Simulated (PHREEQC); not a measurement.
Part of a PHREEQC output (ion-association model, wateq4f.dat) (species under 1e-09 mol/kgw left out):

```
Initial solution 1.

-----------------------------Solution composition------------------------------

	Elements           Molality       Moles

	As(5)             4.900e-04   4.900e-04
	Na                1.400e-04   1.400e-04

----------------------------Description of solution----------------------------

                                       pH  =   3.503      Charge balance
                                       pe  =   4.000
                        Activity of water  =   1.000
                 Ionic strength (mol/kgw)  =   4.620e-04
                       Mass of water (kg)  =   1.000e+00
                 Total alkalinity (eq/kg)  =  -3.500e-04
                       Temperature (°C)  =  25.00
                  Electrical balance (eq)  =   3.460e-15
 Percent error, 100*(Cat-|An|)/(Cat+|An|)  =   0.00
                               Iterations  =   9
                                  Total H  = 1.110138e+02
                                  Total O  = 5.550818e+01

----------------------------Distribution of species----------------------------

                                               Log       Log       Log    mole V
   Species          Molality    Activity  Molality  Activity     Gamma  cm³/mol

   H+              3.219e-04   3.143e-04    -3.492    -3.503    -0.010      0.00
   H2O             5.551e+01   1.000e+00     1.744    -0.000     0.000     18.07
As(5)         4.900e-04
   H2AsO4-         4.616e-04   4.504e-04    -3.336    -3.346    -0.011     (0)
   H3AsO4          2.825e-05   2.825e-05    -4.549    -4.549     0.000     (0)
   HAsO4-2         1.094e-07   9.915e-08    -6.961    -7.004    -0.043     (0)
Na            1.400e-04
   Na+             1.400e-04   1.366e-04    -3.854    -3.864    -0.011     (0)

------------------------------Saturation indices-------------------------------

  Phase               SI** log IAP   log K(298 K,   1 atm)

  As2O5(cr)       -17.33     -9.10    8.23  As2O5
  H2(g)           -15.01    -18.16   -3.15  H2
  H2O(g)           -1.51     -0.00    1.51  H2O
  O2(g)           -53.18    -56.07   -2.89  O2

**For a gas, SI = log10(fugacity). Fugacity = pressure * phi / 1 atm.
  For ideal gases, phi = 1.
```

Problem. What share of the As does its main species hold, and what mean charge does dissolved As carry?

Solution. H2AsO4- holds 94 % of the As; over all its species the charge per As is -0.94.

No solid was allowed to form. Complexes and solids missing from the database can't appear. Rows of some solids may be left out of the saturation table. The pe isn't typed and stays at its default of 4, so the indices of metals, sulfur and redox gases mean little.
